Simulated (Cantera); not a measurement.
Reactions in the system C-F-Si

Standard-state values (1 bar) from the NASA 1993 polynomials, evaluated with Cantera. Values are per mole of reaction as written; species without (g) are pure solids or liquids, kept so even where they would boil at 1 bar. The tables' values for C₂F₄, SiF₂ are old estimates.

CF₄(g) + 2 Si₂C(g) ⇌ SiF₄(g) + 3 SiC

| T (K) | ΔH° (kJ) | ΔS° (J/K) | ΔG° (kJ) | log10 K |
|---|---|---|---|---|
| 300 | -1972.7 | -413.4 | -1848.6 | 321.87 |
| 598 | -1968.3 | -404.4 | -1726.5 | 150.81 |
| 623 | -1967.8 | -403.4 | -1716.4 | 143.91 |
| 648 | -1967.2 | -402.5 | -1706.3 | 137.54 |
| 673 | -1966.5 | -401.5 | -1696.3 | 131.65 |
| 698 | -1965.9 | -400.6 | -1686.3 | 126.19 |
| 723 | -1965.2 | -399.7 | -1676.2 | 121.10 |
| 748 | -1964.5 | -398.8 | -1666.3 | 116.36 |
| 773 | -1963.9 | -397.9 | -1656.3 | 111.92 |
| 798 | -1963.2 | -397.0 | -1646.4 | 107.77 |

2 SiF₂(g) + 5 C₂F₄(g) ⇌ 8 CF₃(g) + 2 SiC

| T (K) | ΔH° (kJ) | ΔS° (J/K) | ΔG° (kJ) | log10 K |
|---|---|---|---|---|
| 300 | 559.7 | 140.3 | 517.6 | -90.13 |
| 598 | 552.3 | 122.1 | 479.3 | -41.86 |
| 623 | 551.9 | 121.5 | 476.2 | -39.93 |
| 648 | 551.6 | 120.9 | 473.2 | -38.14 |
| 673 | 551.2 | 120.4 | 470.2 | -36.49 |
| 698 | 550.9 | 120.0 | 467.2 | -34.96 |
| 723 | 550.6 | 119.6 | 464.2 | -33.54 |
| 748 | 550.4 | 119.2 | 461.2 | -32.21 |
| 773 | 550.1 | 118.9 | 458.2 | -30.96 |
| 798 | 549.8 | 118.5 | 455.3 | -29.80 |

4 CF₃(g) + Si₂C(g) ⇌ 3 CF₄(g) + 2 SiC

| T (K) | ΔH° (kJ) | ΔS° (J/K) | ΔG° (kJ) | log10 K |
|---|---|---|---|---|
| 300 | -1600.2 | -485.2 | -1454.7 | 253.27 |
| 598 | -1597.9 | -480.9 | -1310.3 | 114.45 |
| 623 | -1597.4 | -480.1 | -1298.3 | 108.85 |
| 648 | -1596.9 | -479.3 | -1286.3 | 103.69 |
| 673 | -1596.4 | -478.5 | -1274.3 | 98.90 |
| 698 | -1595.8 | -477.7 | -1262.4 | 94.47 |
| 723 | -1595.2 | -476.9 | -1250.4 | 90.34 |
| 748 | -1594.7 | -476.1 | -1238.5 | 86.49 |
| 773 | -1594.1 | -475.3 | -1226.6 | 82.89 |
| 798 | -1593.5 | -474.5 | -1214.8 | 79.51 |
